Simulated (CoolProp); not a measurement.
A single-stage vapour-compression cycle with the fluid: evaporating at 203.15 K (dew point), condensing at 249.15 K (bubble point), superheat 2 K, subcooling 2 K, compressor efficiency 0.9, no pressure losses. The same conditions are run with several fluids, on thermodynamics alone (safety and materials aside).

Values from CoolProp's reference Helmholtz-energy equation of state of each fluid (propane: Lemmon 2009; nitrous oxide: Lemmon 2006; ethylene: Smukala 2000; chlorine: Thol 2021; R1234yf: Lemmon 2022; hydrogen chloride: Thol 2018).

```json
[
 {"fluid": "propane", "cooling COP": "3.39", "pressure ratio": "8.65", "discharge temperature (K)": "282.4", "refrigerating effect (kJ/kg)": "358", "volumetric capacity (kJ/m³)": "229"},
 {"fluid": "nitrous oxide", "cooling COP": "3.10", "pressure ratio": "5.84", "discharge temperature (K)": "319.9", "refrigerating effect (kJ/kg)": "274", "volumetric capacity (kJ/m³)": "2030"},
 {"fluid": "ethylene", "cooling COP": "2.92", "pressure ratio": "4.40", "discharge temperature (K)": "296.6", "refrigerating effect (kJ/kg)": "306", "volumetric capacity (kJ/m³)": "2900"},
 {"fluid": "chlorine", "cooling COP": "3.16", "pressure ratio": "10.3", "discharge temperature (K)": "383.6", "refrigerating effect (kJ/kg)": "266", "volumetric capacity (kJ/m³)": "167"},
 {"fluid": "R1234yf", "cooling COP": "3.34", "pressure ratio": "11.5", "discharge temperature (K)": "267.2", "refrigerating effect (kJ/kg)": "150", "volumetric capacity (kJ/m³)": "113"},
 {"fluid": "hydrogen chloride", "cooling COP": "3.10", "pressure ratio": "5.90", "discharge temperature (K)": "352.2", "refrigerating effect (kJ/kg)": "353", "volumetric capacity (kJ/m³)": "1750"}
]
```
